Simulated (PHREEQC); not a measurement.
Part of a PHREEQC output (ion-association model, wateq4f.dat) (species under 1e-09 mol/kgw left out):

```
Initial solution 1.

-----------------------------Solution composition------------------------------

	Elements           Molality       Moles

	B                 1.100e-04   1.100e-04
	Cu(2)             2.900e-03   2.900e-03
	S(6)              2.959e-03   2.959e-03

----------------------------Description of solution----------------------------

                                       pH  =   4.024      Charge balance
                                       pe  =   4.000
                        Activity of water  =   1.000
                 Ionic strength (mol/kgw)  =   9.665e-03
                       Mass of water (kg)  =   1.000e+00
                 Total alkalinity (eq/kg)  =  -1.180e-04
                       Temperature (°C)  =  20.00
                  Electrical balance (eq)  =   4.404e-14
 Percent error, 100*(Cat-|An|)/(Cat+|An|)  =   0.00
                               Iterations  =  12
                                  Total H  = 1.110129e+02
                                  Total O  = 5.551838e+01

----------------------------Distribution of species----------------------------

                                               Log       Log       Log    mole V
   Species          Molality    Activity  Molality  Activity     Gamma  cm³/mol

   H+              1.033e-04   9.454e-05    -3.986    -4.024    -0.039      0.00
   H2O             5.551e+01   9.999e-01     1.744    -0.000     0.000     18.05
B             1.100e-04
   H3BO3           1.100e-04   1.102e-04    -3.959    -3.958     0.001     (0)
Cu(2)         2.900e-03
   Cu+2            2.379e-03   1.621e-03    -2.624    -2.790    -0.167     (0)
   CuSO4           5.204e-04   5.216e-04    -3.284    -3.283     0.001     (0)
   CuOH+           1.897e-07   1.714e-07    -6.722    -6.766    -0.044     (0)
   Cu2(OH)2+2      1.162e-08   7.763e-09    -7.935    -8.110    -0.175     (0)
   Cu(OH)2         3.780e-09   3.788e-09    -8.423    -8.422     0.001     (0)
S(6)          2.959e-03
   SO4-2           2.424e-03   1.632e-03    -2.616    -2.787    -0.172     (0)
   CuSO4           5.204e-04   5.216e-04    -3.284    -3.283     0.001     (0)
   HSO4-           1.490e-05   1.348e-05    -4.827    -4.870    -0.043     (0)

------------------------------Saturation indices-------------------------------

  Phase               SI** log IAP   log K(293 K,   1 atm)

  Antlerite        -3.35      4.94    8.29  Cu3(OH)4SO4
  Brochantite      -5.14     10.20   15.34  Cu4(OH)6SO4
  Chalcanthite     -2.92     -5.58   -2.66  CuSO4:5H2O
  Cu(OH)2          -3.57      5.26    8.83  Cu(OH)2
  CuOCuSO4        -12.29     -0.32   11.97  CuO:CuSO4
  CuSO4            -8.81     -5.58    3.24  CuSO4
  H2(g)           -16.05    -19.18   -3.13  H2
  H2O(g)           -1.64     -0.00    1.64  H2O
  Langite          -7.09     10.20   17.29  Cu4(OH)6SO4:H2O
  O2(g)           -52.81    -55.67   -2.85  O2
  Tenorite         -2.55      5.26    7.81  CuO

**For a gas, SI = log10(fugacity). Fugacity = pressure * phi / 1 atm.
  For ideal gases, phi = 1.
```

What share of the S does its main species hold, and what mean charge does dissolved S carry?

SO4-2 holds 82 % of the S; over all its species the charge per S is -1.64.

This is a speciation only: nothing precipitates in the calculation. Species that the database lacks are ignored. Rows of some solids may be left out of the saturation table. The pe isn't typed and stays at its default of 4, so the indices of metals, sulfur and redox gases mean little.
